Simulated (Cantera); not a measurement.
A Cantera script and what it prints.

```python
import numpy as np
import cantera as ct

gas_names = """
    Ca CL2
""".split()
cond_names = """
    CaCL2(s) CaCL2(L)
""".split()


# ... load() reads the species with a 1 bar reference pressure and builds the phases ...
species = {s.name: s for s in load("nasa_gas.yaml", gas_names) + load("nasa_condensed.yaml", cond_names)}
# Each term lists the table entries of one substance; the one whose range holds T is used.
reactions = {
    'Ca(g) + Cl2(g) = CaCl2':
        [(-1, ['Ca']), (-1, ['CL2']), (1, ['CaCL2(s)', 'CaCL2(L)'])],
}


def pick(names, T):
    return next(species[n] for n in names if species[n].thermo.min_temp <= T <= species[n].thermo.max_temp)


results = []
for label, terms in reactions.items():
    print(label)
    print("     T/K   dH/kJ  dS/(J/K)   dG/kJ   log10 K")
    for T in [475, 575, 675, 775, 875, 975]:
        used = [(nu, pick(names, T)) for nu, names in terms]
        dH = sum(nu * s.thermo.h(T) for nu, s in used) / 1e6
        dS = sum(nu * s.thermo.s(T) for nu, s in used) / 1e3
        dG = dH - T * dS / 1e3
        logK = -dG * 1e6 / (ct.gas_constant * T * np.log(10))
        results.append((label, T, dH, dS, dG, logK, [s.name for _, s in used]))
        print(f"{T:8g} {dH:8.1f} {dS:8.1f} {dG:8.1f} {logK:8.2f}")
```

Result:

```
Ca(g) + Cl2(g) = CaCl2
     T/K   dH/kJ  dS/(J/K)   dG/kJ   log10 K
     475   -970.2   -264.4   -844.6    92.88
     575   -968.2   -260.5   -818.4    74.34
     675   -966.0   -257.1   -792.5    61.33
     775   -963.8   -254.1   -766.9    51.69
     875   -961.5   -251.2   -741.7    44.27
     975   -958.9   -248.5   -716.7    38.40
```

Standard-state values (1 bar) from the NASA 1993 polynomials, evaluated with Cantera. Condensed species are held in their standard states even where they would react or evaporate.
